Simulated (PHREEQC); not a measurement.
Part of a PHREEQC output (ion-association model, wateq4f.dat) (species under 1e-09 mol/kgw left out):

```
Initial solution 1.

-----------------------------Solution composition------------------------------

	Elements           Molality       Moles

	Cl                5.460e-02   5.460e-02
	Fe(3)             1.820e-02   1.820e-02
	N(-3)             1.100e-03   1.100e-03
	Se(4)             2.000e-04   2.000e-04

----------------------------Description of solution----------------------------

                                       pH  =   2.219      Charge balance
                                       pe  =   4.000
                        Activity of water  =   0.999
                 Ionic strength (mol/kgw)  =   9.055e-02
                       Mass of water (kg)  =   1.000e+00
                 Total alkalinity (eq/kg)  =  -3.570e-02
                       Temperature (°C)  =  25.00
                  Electrical balance (eq)  =  -2.987e-10
 Percent error, 100*(Cat-|An|)/(Cat+|An|)  =  -0.00
                               Iterations  =  11
                                  Total H  = 1.110328e+02
                                  Total O  = 5.551514e+01

----------------------------Distribution of species----------------------------

                                               Log       Log       Log    mole V
   Species          Molality    Activity  Molality  Activity     Gamma  cm³/mol

   H+              7.283e-03   6.041e-03    -2.138    -2.219    -0.081      0.00
   H2O             5.551e+01   9.987e-01     1.744    -0.001     0.000     18.07
Cl            5.460e-02
   Cl-             5.042e-02   3.890e-02    -1.297    -1.410    -0.113     (0)
   FeCl+2          3.562e-03   1.383e-03    -2.448    -2.859    -0.411     (0)
   FeCl2+          3.054e-04   2.403e-04    -3.515    -3.619    -0.104     (0)
   FeCl3           9.156e-07   9.349e-07    -6.038    -6.029     0.009     (0)
Fe(3)         1.820e-02
   Fe+3            6.336e-03   1.177e-03    -2.198    -2.929    -0.731     (0)
   FeCl+2          3.562e-03   1.383e-03    -2.448    -2.859    -0.411     (0)
   FeOH+2          3.236e-03   1.257e-03    -2.490    -2.901    -0.411     (0)
   Fe2(OH)2+4      1.969e-03   4.250e-05    -2.706    -4.372    -1.666     (0)
   FeCl2+          3.054e-04   2.403e-04    -3.515    -3.619    -0.104     (0)
   Fe3(OH)4+5      2.449e-04   6.109e-07    -3.611    -6.214    -2.603     (0)
   Fe(OH)2+        8.662e-05   6.880e-05    -4.062    -4.162    -0.100     (0)
   FeCl3           9.156e-07   9.349e-07    -6.038    -6.029     0.009     (0)
   Fe(OH)3         1.435e-09   1.465e-09    -8.843    -8.834     0.009     (0)
N(-3)         1.100e-03
   NH4+            1.100e-03   8.655e-04    -2.959    -3.063    -0.104     (0)
Se(4)         2.000e-04
   H2SeO3          1.447e-04   1.478e-04    -3.839    -3.830     0.009     (0)
   HSeO3-          5.528e-05   4.350e-05    -4.257    -4.362    -0.104     (0)

------------------------------Saturation indices-------------------------------

  Phase               SI** log IAP   log K(298 K,   1 atm)

  Fe(OH)2.7Cl.3     5.68      2.64   -3.04  Fe(OH)2.7Cl0.3
  Fe(OH)3(a)       -1.17      3.73    4.89  Fe(OH)3
  Fe2(SeO3)3       -2.36    -37.79  -35.43  Fe2(SeO3)3
  Goethite          4.73      3.73   -1.00  FeOOH
  H2(g)           -12.44    -15.59   -3.15  H2
  H2O(g)           -1.51     -0.00    1.51  H2O
  Hematite         11.46      7.45   -4.01  Fe2O3
  Maghemite         1.07      7.45    6.39  Fe2O3
  NH3(g)          -11.86    -10.09    1.77  NH3
  O2(g)           -58.31    -61.21   -2.89  O2
  SeO2             -6.70    -15.08   -8.38  SeO2

**For a gas, SI = log10(fugacity). Fugacity = pressure * phi / 1 atm.
  For ideal gases, phi = 1.
```

**Question.** What share of the Se does its main species hold, and what mean charge does dissolved Se carry?

**Answer.** H2SeO3 holds 72 % of the Se; over all its species the charge per Se is -0.28.

This is a speciation only: nothing precipitates in the calculation. The solution is supersaturated, for example in Hematite (slow to form), Goethite (slow to form), so a real one may precipitate; this is no full list. Rows of some solids may be left out of the saturation table. The pe isn't typed and stays at its default of 4, so the indices of metals, sulfur and redox gases mean little.
